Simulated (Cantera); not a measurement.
Cantera with NASA thermochemical tables; ideal gases at 1 bar, condensed phases pure. Values are per mole of reaction as written; species without (g) are pure solids or liquids, kept so even where they would boil at 1 bar.

Q: Between 300 and 2525 K, where is each reaction favourable under standard conditions?
- Ni₃S₂ = 2 NiS + Ni

A: 
- Ni₃S₂ = 2 NiS + Ni: ΔG° is 40 kJ at 300 K and 88 kJ at 2525 K; it stays positive (K < 1). ΔH° is 43 kJ and ΔS° -18 J/K at 2525 K.
